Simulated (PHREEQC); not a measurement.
Make-up at 15 °C: 0.0074 mol/kgw FeCl3, 0.09 mol/kgw H3AsO4 and 0.00083 mol/kgw Na2SO4. Closed to the air; pH follows from the charge balance.

Computed with PHREEQC (ion-association model, wateq4f.dat).

Give the saturation index SI = log(IAP/K) of Jarosite-Na (NaFe3(SO4)2(OH)6), Goethite (FeOOH), before anything precipitates. Which could form?

Jarosite-Na -5.79; Goethite +2.79. Supersaturated: Goethite. (pH 1.70.)

The database's scorodite may be far more soluble than the real mineral, and it has no iron arsenate complexes; the constant wasn't checked at its source.
